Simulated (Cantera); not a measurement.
# Fluorocarbon and chlorocarbon gases: c-C₄F₈ + H₂

A closed system holds: 1 mol c-C₄F₈, 0.6 mol H₂, equilibrated at 2875 K and 100 Torr.

Method: chemical equilibrium by Gibbs-energy minimisation in Cantera with the NASA 1993 tables (ideal gas, pure condensed phases). Candidate condensed phases: C, C₆H₆, C₇H₈, C₈H₁₈; 95 gas species. The feed counts by its element totals alone. Gases not in the tables: C₂F₆ and larger saturated fluorocarbons. Kinetics and transport are ignored.

| Item | Result |
|---|---|
| x(F) | 0.446 |
| x(CF₂) | 0.305 |
| x(HF) | 0.199 |
| x(CF) | 0.0393 |
| x(CF₃) | 0.00512 |
| x(CF₄) | 0.00470 |
| x(C₃) | 0.000581 |
| x(H) | 0.000183 |
| x(C₂F₂) | 0.000118 |
| n(C(graphite)) | 1.86 mol |
| gas amount | 6.023 mol |
